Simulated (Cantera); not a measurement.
Input (Python, Cantera) and output of one run.

```python
import numpy as np
import cantera as ct

gas_names = """
    O2 TiOCL2
""".split()
cond_names = """
    TiCL2(s)
""".split()


# ... load() reads the species with a 1 bar reference pressure and builds the phases ...
species = {s.name: s for s in load("nasa_gas.yaml", gas_names) + load("nasa_condensed.yaml", cond_names)}
# Each term lists the table entries of one substance; the one whose range holds T is used.
reactions = {
    '2 TiCl2 + O2(g) = 2 TiOCl2(g)':
        [(-2, ['TiCL2(s)']), (-1, ['O2']), (2, ['TiOCL2'])],
}


def pick(names, T):
    return next(species[n] for n in names if species[n].thermo.min_temp <= T <= species[n].thermo.max_temp)


results = []
for label, terms in reactions.items():
    print(label)
    print("     T/K   dH/kJ  dS/(J/K)   dG/kJ   log10 K")
    for T in [448, 498, 548, 598, 648, 698, 748, 798, 848, 898, 948]:
        used = [(nu, pick(names, T)) for nu, names in terms]
        dH = sum(nu * s.thermo.h(T) for nu, s in used) / 1e6
        dS = sum(nu * s.thermo.s(T) for nu, s in used) / 1e3
        dG = dH - T * dS / 1e3
        logK = -dG * 1e6 / (ct.gas_constant * T * np.log(10))
        results.append((label, T, dH, dS, dG, logK, [s.name for _, s in used]))
        print(f"{T:8g} {dH:8.1f} {dS:8.1f} {dG:8.1f} {logK:8.2f}")
```

Output:

```
2 TiCl2 + O2(g) = 2 TiOCl2(g)
     T/K   dH/kJ  dS/(J/K)   dG/kJ   log10 K
     448    -64.0    251.8   -176.8    20.61
     498    -65.3    249.0   -189.3    19.86
     548    -66.7    246.3   -201.7    19.23
     598    -68.2    243.7   -214.0    18.69
     648    -69.8    241.2   -226.1    18.22
     698    -71.4    238.8   -238.1    17.82
     748    -73.1    236.5   -250.0    17.45
     798    -74.9    234.2   -261.7    17.13
     848    -76.7    231.9   -273.4    16.84
     898    -78.6    229.7   -284.9    16.57
     948    -80.7    227.5   -296.3    16.33
```

Source: NASA polynomial tables (part measured, part estimated), evaluated in Cantera. Condensed species are held in their standard states even where they would react or evaporate.
